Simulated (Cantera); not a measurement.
Source: NASA polynomial tables (part measured, part estimated), evaluated in Cantera. Values are per mole of reaction as written; species without (g) are pure solids or liquids, kept so even where they would boil at 1 bar.

Q: Between 573 and 773 K, where is each reaction favourable under standard conditions?
- CsCl + H(g) + NH3(g) → Cs(g) + NH4Cl

A: 
- CsCl + H(g) + NH3(g) → Cs(g) + NH4Cl: ΔG° is 111 kJ at 573 K and 136 kJ at 773 K; it stays positive (K < 1). ΔH° is 34 kJ and ΔS° -133 J/K at 773 K.
